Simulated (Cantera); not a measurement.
What does this Cantera script print?

```python
import numpy as np
import cantera as ct

gas_names = [...]  # 109 gases of nasa_gas.yaml made of C, Cl, H, Si
cond_names = """
    C(gr) C6H6(L) C7H8(L) C8H18(L),n-octa Si(cr) Si(L) SiC(b)
""".split()


# ... load() reads the species with a 1 bar reference pressure and builds the phases ...
atoms = {
    'SiCl4': {'Si': 1, 'CL': 4},
    'C2H4': {'C': 2, 'H': 4},
    'H2': {'H': 2},
}
top_T = {'C(gr)': 4500, 'SiC(b)': 3050}  # K; cautious upper limits of use, not melting points


# ... equilibrate(T, P, feed) seeds the gas with the atoms and calls Mixture.equilibrate('TP', solver="vcs", rtol=1e-11, max_steps=5000) ...
results = []
P = 1800  # Pa
for T in [1648, 1698, 1748, 1798, 1848, 1898, 1948, 1998, 2048]:
    for m in [0.041, 0.072, 0.1, 0.13, 0.16, 0.2, 0.23, 0.26, 0.29, 0.32, 0.35, 0.38]:
        feed = {'SiCl4': 1, 'C2H4': m, 'H2': 6}  # mol
        mix = equilibrate(T, P, feed)
        results.append((T, P, feed, dict(zip(mix.species_names, mix.species_moles))))

for T, P, feed, n in results:
    print(f"{T:7g} {feed['C2H4']:10.4g}  " + (" + ".join(c for c in cond_names if n.get(c, 0) > 1e-12) or "gas only"))
```

Output:

```
   1648      0.041  SiC(b)
   1648      0.072  SiC(b)
   1648        0.1  SiC(b)
   1648       0.13  SiC(b)
   1648       0.16  SiC(b)
   1648        0.2  SiC(b)
   1648       0.23  SiC(b)
   1648       0.26  SiC(b)
   1648       0.29  SiC(b)
   1648       0.32  SiC(b)
   1648       0.35  SiC(b)
   1648       0.38  SiC(b)
   1698      0.041  SiC(b)
   1698      0.072  SiC(b)
   1698        0.1  SiC(b)
   1698       0.13  SiC(b)
   1698       0.16  SiC(b)
   1698        0.2  SiC(b)
   1698       0.23  SiC(b)
   1698       0.26  SiC(b)
   1698       0.29  SiC(b)
   1698       0.32  SiC(b)
   1698       0.35  SiC(b)
   1698       0.38  SiC(b)
   1748      0.041  SiC(b)
   1748      0.072  SiC(b)
   1748        0.1  SiC(b)
   1748       0.13  SiC(b)
   1748       0.16  SiC(b)
   1748        0.2  SiC(b)
   1748       0.23  SiC(b)
   1748       0.26  SiC(b)
   1748       0.29  SiC(b)
   1748       0.32  SiC(b)
   1748       0.35  SiC(b)
   1748       0.38  SiC(b)
   1798      0.041  SiC(b)
   1798      0.072  SiC(b)
   1798        0.1  SiC(b)
   1798       0.13  SiC(b)
   1798       0.16  SiC(b)
   1798        0.2  SiC(b)
   1798       0.23  SiC(b)
   1798       0.26  SiC(b)
   1798       0.29  SiC(b)
   1798       0.32  SiC(b)
   1798       0.35  SiC(b)
   1798       0.38  SiC(b)
   1848      0.041  SiC(b)
   1848      0.072  SiC(b)
   1848        0.1  SiC(b)
   1848       0.13  SiC(b)
   1848       0.16  SiC(b)
   1848        0.2  SiC(b)
   1848       0.23  SiC(b)
   1848       0.26  SiC(b)
   1848       0.29  SiC(b)
   1848       0.32  SiC(b)
   1848       0.35  SiC(b)
   1848       0.38  SiC(b)
   1898      0.041  SiC(b)
   1898      0.072  SiC(b)
   1898        0.1  SiC(b)
   1898       0.13  SiC(b)
   1898       0.16  SiC(b)
   1898        0.2  SiC(b)
   1898       0.23  SiC(b)
   1898       0.26  SiC(b)
   1898       0.29  SiC(b)
   1898       0.32  SiC(b)
   1898       0.35  SiC(b)
   1898       0.38  C(gr) + SiC(b)
   1948      0.041  SiC(b)
   1948      0.072  SiC(b)
   1948        0.1  SiC(b)
   1948       0.13  SiC(b)
   1948       0.16  SiC(b)
   1948        0.2  SiC(b)
   1948       0.23  SiC(b)
   1948       0.26  SiC(b)
   1948       0.29  SiC(b)
   1948       0.32  SiC(b)
   1948       0.35  SiC(b)
   1948       0.38  C(gr) + SiC(b)
   1998      0.041  SiC(b)
   1998      0.072  SiC(b)
   1998        0.1  SiC(b)
   1998       0.13  SiC(b)
   1998       0.16  SiC(b)
   1998        0.2  SiC(b)
   1998       0.23  SiC(b)
   1998       0.26  SiC(b)
   1998       0.29  SiC(b)
   1998       0.32  SiC(b)
   1998       0.35  SiC(b)
   1998       0.38  C(gr) + SiC(b)
   2048      0.041  SiC(b)
   2048      0.072  SiC(b)
   2048        0.1  SiC(b)
   2048       0.13  SiC(b)
   2048       0.16  SiC(b)
   2048        0.2  SiC(b)
   2048       0.23  SiC(b)
   2048       0.26  SiC(b)
   2048       0.29  SiC(b)
   2048       0.32  SiC(b)
   2048       0.35  C(gr) + SiC(b)
   2048       0.38  C(gr) + SiC(b)
```

These are equilibrium values from Cantera (NASA tables, ideal gas, pure condensed phases), not measurements of a reactor. The tables' values for SiCl3 are old estimates.
